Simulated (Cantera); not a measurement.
Charge: 1 mol CHF3, 1.5 mol HCl, 0.075 mol H2, held at 2273.15 K and 1.00e-5 bar.

Cantera equilibrium calculation (NASA polynomials, part measured and part estimated; ideal gas, pure solids and liquids). Kinetics and transport are ignored.

```
species             before     after
----------------  --------  --------
HF                   0.527     0.589
Cl                   0.318     0.333
F                    0.112    0.0755
H                   0.0363  0.000127
C2                 8.95e-5   1.64e-8
C3                 0.00101   1.96e-7
C                 0.000538   3.01e-7
H2                0.000187   2.63e-7
CF2                8.12e-5   0.00158
CF                 0.00169  0.000206
C(graphite), mol     0.974     0.992
```
Gas species are given as mole fractions.

What was changed between the two runs?
(A) HCl from 1.5 to 0.039 mol
(B) temperature from 2273.15 K to 2673.15 K
(C) temperature from 2273.15 K to 1898.15 K
(D) HCl from 1.5 to 0.017 mol

C, temperature from 2273.15 K to 1898.15 K
